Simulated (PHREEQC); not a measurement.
A PHREEQC input (ion-association model, wateq4f.dat):

```
SOLUTION 1
  temp 22
  units mg/kgw
  pH 12.5
  pe 9.3
  Na 0.0643
  K 0.000196
  Ca 0.396
  Mg 0.0214
  Cl 0.0377
  S(6) 0.193 as SO4
  Alkalinity 1.24 as HCO3
  O(0) 0.0045
  Cu(2) 0.00121
  Sr 0.000785
  B 4.37e-05
END
USE solution 1
EQUILIBRIUM_PHASES 1
  Gypsum 0 0
  Celestite 0 0
  CO2(g) -3.4 10
END
```

It stops with these messages:

```
WARNING: Maximum iterations exceeded, 100
WARNING: Maximum iterations exceeded, 100
WARNING: The program has failed to converge to a numerical solution.
ERROR:           Alkalinity has not converged. Total: 2.032151e-05	Calculated: 2.847730e-02	Residual: -2.845698e-02
ERROR: Is non-carbonate alkalinity greater than total alkalinity?
ERROR:                    B has not converged. Total: 4.042553e-09	Calculated: 3.839862e-09	Residual: 2.026912e-10
ERROR:                   Ca has not converged. Total: 9.880240e-06	Calculated: 8.900624e-06	Residual: 9.796158e-07
ERROR:                   Cl has not converged. Total: 1.063380e-06	Calculated: 1.203274e-06	Residual: -1.398939e-07
ERROR:                Cu(2) has not converged. Total: 1.904132e-08	Calculated: 1.848211e-08	Residual: 5.592132e-10
ERROR:                    K has not converged. Total: 5.012531e-09	Calculated: 5.671999e-09	Residual: -6.594672e-10
ERROR:                   Mg has not converged. Total: 8.802238e-07	Calculated: 8.362216e-07	Residual: 4.400220e-08
ERROR:                   Na has not converged. Total: 2.796893e-06	Calculated: 3.154673e-06	Residual: -3.577803e-07
ERROR:                 O(0) has not converged. Total: 2.812500e-07	Calculated: 2.823330e-07	Residual: -1.082971e-09
ERROR:                 S(6) has not converged. Total: 2.009077e-06	Calculated: 1.695866e-06	Residual: 3.132115e-07
ERROR:                   Sr has not converged. Total: 8.959142e-09	Calculated: 7.815391e-09	Residual: 1.143751e-09
ERROR:                   Mu Ionic strength has not converged. 	Residual: 5.021324e-04
ERROR:               A(H2O) Activity of water has not converged. 	Residual: 4.823832e-04
ERROR: Model failed to converge for initial solution  1.
```

What went wrong, and how is it mended?

The fault: pH typed as 12.5 with the alkalinity kept. The line should read `pH 6.87` where the input has `pH 12.5`. With the mend the run ends at pH 6.51 and ionic strength 3.80e-5 mol/kgw.
